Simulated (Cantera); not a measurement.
An isothermal, constant-pressure homogeneous reactor starts with CH4 : CO2 : N2 = 1 : 0.38 : 0.11 (molar parts), at 1875 K and 18.8 atm.

Model: GRI-Mech 3.0 (53 species, 325 reactions), integrated in Cantera. GRI-Mech 3.0 stops at C3 and has no aromatics, soot or wall deposition, so with more carbon than oxygen in the feed, carbon stays in small species such as C2H2 where larger ones or solid carbon would form. The pressure lies above the range GRI-Mech 3.0 was tuned for (to about 10 atm).

x: mole fraction; the columns are a selection and need not sum to one.

```tsv
t (s)	x CH4	x CO2	x C2H2	x OH	x C2H	x CH2O	x H2O2
0.000200	0.260	0.159	0.107	9.42e-7	2.88e-7	7.85e-6	<1e-12
0.000486	[?]	[?]	[?]	[?]	[?]	[?]	2.50e-12
0.00118	0.0889	0.0335	0.153	2.33e-6	4.32e-7	3.40e-6	4.95e-12
0.00287	0.0700	0.0134	0.147	2.20e-6	4.14e-7	2.56e-6	4.42e-12
0.00697	0.0695	0.0101	0.126	1.55e-6	3.44e-7	1.96e-6	2.19e-12
0.0169	0.0690	0.00604	0.102	8.24e-7	2.66e-7	1.49e-6	<1e-12
0.0412	0.0673	0.00216	0.0827	2.73e-7	2.09e-7	1.25e-6	<1e-12
0.100	0.0660	0.000263	0.0740	3.20e-8	1.84e-7	1.18e-6	<1e-12
0.243	0.0659	5.43e-6	0.0729	6.66e-10	1.81e-7	1.17e-6	<1e-12
0.590	0.0659	3.49e-6	0.0729	4.30e-10	1.81e-7	1.17e-6	<1e-12
1.43	0.0659	3.49e-6	0.0729	4.30e-10	1.81e-7	1.17e-6	<1e-12
3.49	0.0659	3.49e-6	0.0729	4.30e-10	1.81e-7	1.17e-6	<1e-12
8.47	0.0659	3.49e-6	0.0728	4.30e-10	1.81e-7	1.17e-6	<1e-12
20.6	0.0658	3.49e-6	0.0728	4.30e-10	1.81e-7	1.17e-6	<1e-12
50.0	0.0658	3.49e-6	0.0727	4.30e-10	1.80e-7	1.17e-6	<1e-12
```

Some entries are withheld; supply them.


- 0.000486, x CH4: 0.154
- 0.000486, x CO2: 0.0950
- 0.000486, x C2H2: 0.139
- 0.000486, x OH: 1.64e-6
- 0.000486, x C2H: 3.76e-7
- 0.000486, x CH2O: 4.90e-6
